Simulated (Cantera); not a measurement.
An adiabatic, constant-pressure homogeneous reactor starts with C₂H₄ : O₂ : N₂ = 1 : 2.5 : 9.4 (molar parts), at 1650 K and 6.61 atm.

Model: GRI-Mech 3.0 (53 species, 325 reactions), integrated in Cantera. GRI-Mech 3.0 was tuned for natural gas; its chemistry of ethylene as a main component is partial and can be far from experiment. Above 3000 K some thermodynamic fits are extrapolated.

One state of this run: T (K) = 3066; x C₂H₄ = <1e-12; x O₂ = 0.0101; x CH₂CO = <1e-12; x NO₂ = 3.30e-6; x HO₂ = 8.12e-6. x: mole fraction; the columns are a selection and need not sum to one.

Which value of t (s) does it belong to?
A. 1.82e-5
B. 2.63e-6
C. 1.00e-6
D. 0.0159

D, 0.0159
